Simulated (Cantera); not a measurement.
An isothermal, constant-pressure homogeneous reactor starts with 6.47 % C2H4, 2.46 % O2, 91.1 % N2, equivalence ratio 7.9, at 1450 K and 1.01 bar.

Detailed kinetics in Cantera: GRI-Mech 3.0 (53 species, 325 reactions). GRI-Mech 3.0 was tuned for natural gas; its chemistry of ethylene as a main component is partial and can be far from experiment. GRI-Mech 3.0 stops at C3 and has no aromatics, soot or wall deposition, so with more carbon than oxygen in the feed, carbon stays in small species such as C2H2 where larger ones or solid carbon would form. The temperature is held fixed by assumption; the heat of reaction is taken as removed at once.

One state of this run: x C2H4 = 0.00113; x O2 = <1e-12; x H2 = 0.0640; x CO = 0.0371; x H2O2 = <1e-12. x: mole fraction; the columns are a selection and need not sum to one.

### Question
Which value of t (s) does it belong to?
A) 0.000164
B) 3.00e-6
C) 27.0
D) 0.00122

### Answer
C, 27.0
